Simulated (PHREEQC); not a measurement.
PHREEQC input (ion-association model, wateq4f.dat):

```
SOLUTION 1
  temp 36
  units mol/kgw
  pH 7 charge
  Se(6) 0.002
  Na 0.004
  N(-3) 0.00087
END
```

Output (species under 1e-08 mol/kgw left out):

```
Initial solution 1.

-----------------------------Solution composition------------------------------

	Elements           Molality       Moles

	N(-3)             8.700e-04   8.700e-04
	Na                4.000e-03   4.000e-03
	Se(6)             2.000e-03   2.000e-03

----------------------------Description of solution----------------------------

                                       pH  =   9.724      Charge balance
                                       pe  =   4.000
                        Activity of water  =   1.000
                 Ionic strength (mol/kgw)  =   6.127e-03
                       Mass of water (kg)  =   1.000e+00
                 Total alkalinity (eq/kg)  =   8.700e-04
                       Temperature (°C)  =  36.00
                  Electrical balance (eq)  =   2.689e-17
 Percent error, 100*(Cat-|An|)/(Cat+|An|)  =   0.00
                               Iterations  =   7
                                  Total H  = 1.110153e+02
                                  Total O  = 5.551434e+01

----------------------------Distribution of species----------------------------

                                               Log       Log       Log    mole V
   Species          Molality    Activity  Molality  Activity     Gamma  cm³/mol

   OH-             1.268e-04   1.164e-04    -3.897    -3.934    -0.037     (0)
   H2O             5.551e+01   9.999e-01     1.744    -0.000     0.000     18.13
N(-3)         8.700e-04
   NH3             7.432e-04   7.432e-04    -3.129    -3.129     0.000     (0)
   NH4+            1.268e-04   1.165e-04    -3.897    -3.934    -0.037     (0)
Na            4.000e-03
   Na+             4.000e-03   3.678e-03    -2.398    -2.434    -0.036     (0)
Se(6)         2.000e-03
   SeO4-2          2.000e-03   1.425e-03    -2.699    -2.846    -0.147     (0)

------------------------------Saturation indices-------------------------------

  Phase               SI** log IAP   log K(309 K,   1 atm)

  H2(g)           -27.45    -30.64   -3.20  H2
  H2O(g)           -1.24     -0.00    1.24  H2O
  NH3(g)           -4.69     -3.13    1.56  NH3
  O2(g)           -24.71    -27.67   -2.96  O2

**For a gas, SI = log10(fugacity). Fugacity = pressure * phi / 1 atm.
  For ideal gases, phi = 1.
```

This is a speciation only: nothing precipitates in the calculation. Species that the database lacks are ignored. At this temperature some constants are extrapolated from 25 °C, and those without enthalpy data are left unchanged. Rows of some solids may be left out of the saturation table. The pe isn't typed and stays at its default of 4, so the indices of metals, sulfur and redox gases mean little. Solids whose constants lack an enthalpy keep their 25 °C log K in the table.
